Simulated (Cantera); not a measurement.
Predominance diagram of Cr at 1000 K against the partial pressures of O2 and N2 (log10, bar). Cantera with NASA thermochemical tables; ideal gases at 1 bar, condensed phases pure. Candidates: Cr(s), CrN(s), Cr2N(s), Cr2O3(s). Only these pure phases compete in this equilibrium. 

```
log p(N2) \ log p(O2)
        columns: -39, -36.7, -34.4, -32.1, -29.8, -27.5, -25.2, -22.9, -20.6, -18.4, -16.1, -13.8, -11.5, -9.2, -6.9, -4.6, -2.3, 0
      0  A A A A A B B B B B B B B B B B B B
     -1  A A A A A B B B B B B B B B B B B B
     -2  A A A A A B B B B B B B B B B B B B
     -3  C C C C C B B B B B B B B B B B B B
     -4  C C C C B B B B B B B B B B B B B B
     -5  C C C C B B B B B B B B B B B B B B
     -6  D D D D B B B B B B B B B B B B B B
     -7  D D D D B B B B B B B B B B B B B B
     -8  D D D D B B B B B B B B B B B B B B
     -9  D D D D B B B B B B B B B B B B B B
    -10  D D D D B B B B B B B B B B B B B B
    -11  D D D D B B B B B B B B B B B B B B
    -12  D D D D B B B B B B B B B B B B B B
    -13  D D D D B B B B B B B B B B B B B B
```

A: CrN(s); B: Cr2O3(s); C: Cr2N(s); D: Cr(s).
